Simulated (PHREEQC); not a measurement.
Consider water at 25 °C with 0.0134 mol/kgw KHCO3, 0.00084 mol/kgw NH3 and 0.018 mol/kgw NaCl. Closed to the air; pH follows from the charge balance.

Computed with PHREEQC (ion-association model, wateq4f.dat).

Problem. Give the saturation index SI = log(IAP/K) of Halite (NaCl), Nahcolite (NaHCO3), Natron (Na2CO3:10H2O), before anything precipitates. Which could form?

Solution. Halite -5.22; Nahcolite -3.24; Natron -5.85. All of them are undersaturated. (pH 8.78.)
